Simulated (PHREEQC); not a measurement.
NaOH is added in steps, without added water, to 1 kg of water holding 0.0033 mol/kgw HF, 0.0017 mol/kgw NH4F and 0.00021 mol/kgw H2SiF6, at 25 °C. O2 is buffered at 0.21 atm. CO2 from the air is kept out. Only these solids could form: Quartz.

Base run: PHREEQC, ion-association model, phreeqc.dat. Each further column changes one thing. The table gives pH.

```tsv
NaOH added (mol)	base	0.0019 mol/kgw H2SO4 added	4.9e-05 mol/kgw H3BO3 added	HF left out	no solid may form
0	3.05	2.53	3.06	3.54	3.05
0.00165	3.44	2.72	3.45	8.72	3.44
0.00385	4.23	3.08	4.23	10.84	4.25
0.0055	9.32	3.46	9.29	11.33	9.30
0.00715	10.83	4.03	10.80	11.56	10.83
0.00935	11.41	9.38	11.40	11.74	11.41
0.011	11.60	10.84	11.60	11.84	11.60
```

SiF6-2 is the database's only silicon fluoride. Real BF4- forms and hydrolyses slowly; the run takes it at equilibrium. In at least one series the solution becomes supersaturated in solids that the run did not let form, among them Quartz.
